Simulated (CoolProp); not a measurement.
The fluid at 293.15 K and 0.0121 MPa is compressed adiabatically to 0.0826 MPa with isentropic efficiency 0.8. The same conditions are run with several fluids, on thermodynamics alone (safety and materials aside).

Computed with CoolProp (reference Helmholtz-energy equation of state of each fluid (acetone: Lemmon 2006; CHF3 (R23): Penoncello 2003; R507A: Lemmon 2003)). Blends and air are pseudo-pure fits.

**Question.** Rank acetone, CHF3 (R23), R507A by work (kJ/kg), highest first.

**Answer.** acetone (110), CHF3 (R23) (97.2), R507A (64.7)

```csv
fluid,final temperature (K),final density (kg/m³)
acetone,374.5,1.58
CHF3 (R23),413.9,1.68
R507A,364.7,2.71
```
